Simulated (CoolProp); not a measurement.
R1234yf at 255.69 K and 0.408 MPa is throttled through a valve to 0.108 MPa with no heat exchange. Each further row changes one setting.

Computed with CoolProp (reference Helmholtz-energy equation of state, Lemmon 2022).

| case | temperature change (K) | final phase | final density (kg/m³) |
|---|---|---|---|
| as stated | -10.5 | two-phase, vapour fraction 0.073 | 81.8 |
| outlet pressure 0.0324 MPa | -35.1 | two-phase, vapour fraction 0.221 | 9.27 |
| outlet pressure 0.14 MPa | -4.4 | two-phase, vapour fraction 0.031 | 215 |
